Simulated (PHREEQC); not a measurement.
Model water analysis in mmol/kgw, 25 °C, pH 1.88, pe 10.6: Na 107; K 0.853; Ca 3.17; Mg 0.394; Cl 17.7; S(6) 60.4; Cu(2) 0.0183; Ba 0.02.

Valence states are taken as typed.

Model: ion-association model, phreeqc.dat, run in PHREEQC.

The ionic strength is 0.153 mol/kgw and the specific conductance comes out as 14400 µS/cm. The density comes out as 1.004 g/cm³ and the total alkalinity is -35.2 meq/kg. The charge-balance error is 5.0 %.

| species | molality | activity | log γ |
|---|---|---|---|
| Na+ | 0.101 | 0.0772 | -0.118 |
| SO4-2 | 0.0344 | 0.0111 | -0.492 |
| HSO4- | 0.0187 | 0.0142 | -0.120 |
| Cl- | 0.0177 | 0.0130 | -0.134 |
| H+ | 0.0163 | 0.0132 | -0.093 |
| NaSO4- | 0.00562 | 0.00429 | -0.118 |
| Ca+2 | 0.00183 | 0.000632 | -0.461 |
| CaSO4 | 0.00120 | 0.00125 | 0.015 |
| K+ | 0.000794 | 0.000581 | -0.135 |
| Mg+2 | 0.000206 | 7.51e-5 | -0.437 |
| MgSO4 | 0.000188 | 0.000195 | 0.015 |
| CaHSO4+ | 0.000142 | 0.000108 | -0.120 |
| KSO4- | 5.94e-5 | 4.53e-5 | -0.118 |

Precipitation was switched off in this run. Examples of supersaturated solids here: Barite. Others may be too.
